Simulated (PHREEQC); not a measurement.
Part of a PHREEQC output (ion-association model, wateq4f.dat) (species under 1e-09 mol/kgw left out):

```
Initial solution 1.

-----------------------------Solution composition------------------------------

	Elements           Molality       Moles

	K                 7.800e-02   7.800e-02
	P                 4.200e-03   4.200e-03

----------------------------Description of solution----------------------------

                                       pH  =  12.706      Charge balance
                                       pe  =   4.000
                        Activity of water  =   0.997
                 Ionic strength (mol/kgw)  =   8.950e-02
                       Mass of water (kg)  =   1.000e+00
                 Total alkalinity (eq/kg)  =   7.380e-02
                       Temperature (°C)  =  25.00
                  Electrical balance (eq)  =   2.244e-13
 Percent error, 100*(Cat-|An|)/(Cat+|An|)  =   0.00
                               Iterations  =  12
                                  Total H  = 1.110789e+02
                                  Total O  = 5.558894e+01

----------------------------Distribution of species----------------------------

                                               Log       Log       Log    mole V
   Species          Molality    Activity  Molality  Activity     Gamma  cm³/mol

   OH-             6.592e-02   5.076e-02    -1.181    -1.294    -0.114     (0)
   H2O             5.551e+01   9.975e-01     1.744    -0.001     0.000     18.07
K             7.800e-02
   K+              7.797e-02   6.022e-02    -1.108    -1.220    -0.112     (0)
   KHPO4-          2.845e-05   2.261e-05    -4.546    -4.646    -0.100     (0)
P             4.200e-03
   PO4-3           3.677e-03   4.413e-04    -2.434    -3.355    -0.921     (0)
   HPO4-2          4.942e-04   1.926e-04    -3.306    -3.715    -0.409     (0)
   KHPO4-          2.845e-05   2.261e-05    -4.546    -4.646    -0.100     (0)

------------------------------Saturation indices-------------------------------

  Phase               SI** log IAP   log K(298 K,   1 atm)

  H2(g)           -33.41    -36.56   -3.15  H2
  H2O(g)           -1.51     -0.00    1.51  H2O
  O2(g)           -16.37    -19.26   -2.89  O2

**For a gas, SI = log10(fugacity). Fugacity = pressure * phi / 1 atm.
  For ideal gases, phi = 1.
```

Question: What share of the P does its main species hold, and what mean charge does dissolved P carry?

Answer: PO4-3 holds 88 % of the P; over all its species the charge per P is -2.87.

Precipitation was switched off in this run. Species that the database lacks are ignored. H3PO4, which wateq4f.dat lacks, is added to it with the constant of phreeqc.dat. Rows of some solids may be left out of the saturation table. The pe isn't typed and stays at its default of 4, so the indices of metals, sulfur and redox gases mean little.
